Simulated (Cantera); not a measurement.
Input: 1 mol acetone, 0.089 mol H2O, 3.5 mol H2, equilibrated at 750 °C and 1.00 bar.

Equilibrium computed with Cantera from the NASA thermochemical tables; the gas is ideal and each condensed phase is pure. Candidate condensed phases: C, C6H6, C7H8, C8H18, H2O; 110 gas species. The feed counts by its element totals alone. Equilibrium is a limit: real reactors are often held back by kinetics, nucleation or transport.

Base state: H2 0.803, CO 0.117, CH4 0.0484, H2O 0.0258, CO2 0.00493 (mole fractions); condensed: C(graphite).

What changes in the equilibrium state with this change: temperature from 750 °C to 1825 °C?


| species | before | after |
|---|---|---|
| H2 | 0.803 | 0.854 |
| CO | 0.117 | 0.142 |
| H | 3.71e-9 | 0.00284 |
| CH4 | 0.0484 | 0.000242 |
| H2O | 0.0258 | 9.78e-6 |
| C2H2 (acetylene) | 1.68e-9 | 0.00122 |
| CO2 | 0.00493 | 3.29e-7 |
| CH3 | 3.92e-9 | 1.57e-5 |
| C(graphite), mol | 1.79 | 1.89 |
